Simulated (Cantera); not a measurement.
A freely propagating, adiabatic, planar premixed flame of CH4 : O2 : N2 = 1 : 1.54 : 7.08 (molar parts), unburnt at 600 K and 750 Torr; multicomponent+Soret transport, grid criteria slope 0.08 and curve 0.16, no radiation.

Computed with Cantera and GRI-Mech 3.0 (53 species, 325 reactions). Burning velocities carry a grid error of a few per cent, more on coarse grids.

x: mole fraction of selected species; z is measured from the peak of heat release.

```json
[
 {"z (mm)": "-1.54", "T (K)": "600", "u (m/s)": "0.656", "x CH4": "0.104", "x O2": "0.160", "x CH2O": "1.95e-7", "x H2O2": "1.11e-8", "x HCN": "<1e-8", "x H2": "0.00190"},
 {"z (mm)": "-1.03", "T (K)": "605", "u (m/s)": "0.663", "x CH4": "0.103", "x O2": "0.159", "x CH2O": "3.76e-6", "x H2O2": "1.51e-7", "x HCN": "1.25e-8", "x H2": "0.00490"},
 {"z (mm)": "-0.772", "T (K)": "623", "u (m/s)": "0.685", "x CH4": "0.101", "x O2": "0.158", "x CH2O": "2.28e-5", "x H2O2": "7.10e-7", "x HCN": "7.89e-8", "x H2": "0.00830"},
 {"z (mm)": "-0.514", "T (K)": "724", "u (m/s)": "0.801", "x CH4": "0.0919", "x O2": "0.150", "x CH2O": "0.000182", "x H2O2": "3.68e-6", "x HCN": "7.18e-7", "x H2": "0.0148"},
 {"z (mm)": "-0.257", "T (K)": "1130", "u (m/s)": "1.27", "x CH4": "0.0617", "x O2": "0.113", "x CH2O": "0.000819", "x H2O2": "8.89e-6", "x HCN": "5.29e-6", "x H2": "0.0270"},
 {"z (mm)": "-0.129", "T (K)": "1484", "u (m/s)": "1.69", "x CH4": "0.0337", "x O2": "0.0742", "x CH2O": "0.000902", "x H2O2": "4.02e-6", "x HCN": "1.16e-5", "x H2": "0.0348"},
 {"z (mm)": "0", "T (K)": "1807", "u (m/s)": "2.08", "x CH4": "___", "x O2": "___", "x CH2O": "___", "x H2O2": "___", "x HCN": "___", "x H2": "0.0393"},
 {"z (mm)": "0.129", "T (K)": "1954", "u (m/s)": "2.26", "x CH4": "0.000960", "x O2": "0.0103", "x CH2O": "0.000102", "x H2O2": "1.81e-7", "x HCN": "2.82e-5", "x H2": "0.0379"},
 {"z (mm)": "0.257", "T (K)": "1992", "u (m/s)": "2.30", "x CH4": "___", "x O2": "___", "x CH2O": "___", "x H2O2": "___", "x HCN": "___", "x H2": "0.0364"},
 {"z (mm)": "0.514", "T (K)": "2012", "u (m/s)": "2.31", "x CH4": "6.28e-7", "x O2": "0.000887", "x CH2O": "1.40e-7", "x H2O2": "5.67e-8", "x HCN": "9.34e-6", "x H2": "0.0368"},
 {"z (mm)": "1.03", "T (K)": "2031", "u (m/s)": "2.33", "x CH4": "<1e-8", "x O2": "0.000499", "x CH2O": "<1e-8", "x H2O2": "4.20e-8", "x HCN": "2.18e-6", "x H2": "0.0375"},
 {"z (mm)": "2.06", "T (K)": "2052", "u (m/s)": "2.35", "x CH4": "<1e-8", "x O2": "0.000283", "x CH2O": "<1e-8", "x H2O2": "2.73e-8", "x HCN": "2.81e-7", "x H2": "0.0377"},
 {"z (mm)": "4.12", "T (K)": "2071", "u (m/s)": "2.37", "x CH4": "<1e-8", "x O2": "0.000125", "x CH2O": "<1e-8", "x H2O2": "1.44e-8", "x HCN": "2.62e-8", "x H2": "0.0378"}
]
```

Fill in the missing entries.


- 0, x CH4: 0.00884
- 0, x O2: 0.0329
- 0, x CH2O: 0.000451
- 0, x H2O2: 9.26e-7
- 0, x HCN: 2.22e-5
- 0.257, x CH4: 7.12e-5
- 0.257, x O2: 0.00325
- 0.257, x CH2O: 1.15e-5
- 0.257, x H2O2: 7.94e-8
- 0.257, x HCN: 2.16e-5
